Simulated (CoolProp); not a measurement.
A single-stage vapour-compression cycle with the fluid: evaporating at 257.15 K (dew point), condensing at 301.15 K (bubble point), superheat 8 K, subcooling 8 K, compressor efficiency 0.8, no pressure losses. The same conditions are run with several fluids, on thermodynamics alone (safety and materials aside).

The numbers come from the reference Helmholtz-energy equation of state of each fluid (R125: Lemmon 2005; R1233zd(E): Akasaka 2022; nitrous oxide: Lemmon 2006; isopentane: Lemmon 2006; C3F8 (R218): Lemmon 2006; R115: Lemmon 2016) in CoolProp.

| fluid | cooling COP | pressure ratio | discharge temperature (K) | refrigerating effect (kJ/kg) | volumetric capacity (kJ/m³) |
|---|---|---|---|---|---|
| R125 | 3.78 | 3.81 | 315.6 | 106 | 2490 |
| R1233zd(E) | 4.23 | 6.34 | 321.7 | 175 | 239 |
| nitrous oxide | 3.21 | 2.99 | 355.2 | 200 | 9890 |
| isopentane | 4.22 | 6.20 | 312.9 | 309 | 168 |
| C3F8 (R218) | 3.61 | 3.95 | 301.2 | 64.4 | 1420 |
| R115 | 3.83 | 3.80 | 307.4 | 84.5 | 1640 |

The compression ends wet for: C3F8 (R218).
